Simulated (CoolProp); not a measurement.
The fluid at 293.15 K and 0.359 MPa (liquid) is heated at constant pressure to 385.1 K. The same conditions are run with several fluids, on thermodynamics alone (safety and materials aside).

Values from CoolProp's reference Helmholtz-energy equation of state of each fluid (o-xylene: Zhou 2012; ethanol: Schroeder 2014; n-dodecane: Lemmon 2004; R21: Platzer 1990; tetrahydrofuran: Fiedler 2023). The equations of Platzer and Polt are older, rougher fits.

Rank o-xylene, ethanol, n-dodecane, R21, tetrahydrofuran by heat (kJ/kg), highest first.

tetrahydrofuran (553), R21 (291), ethanol (259), n-dodecane (217), o-xylene (174)

```tsv
fluid	final phase	final density (kg/m³)
o-xylene	liquid	800
ethanol	liquid	701
n-dodecane	liquid	681
R21	gas	12.0
tetrahydrofuran	gas	8.70
```
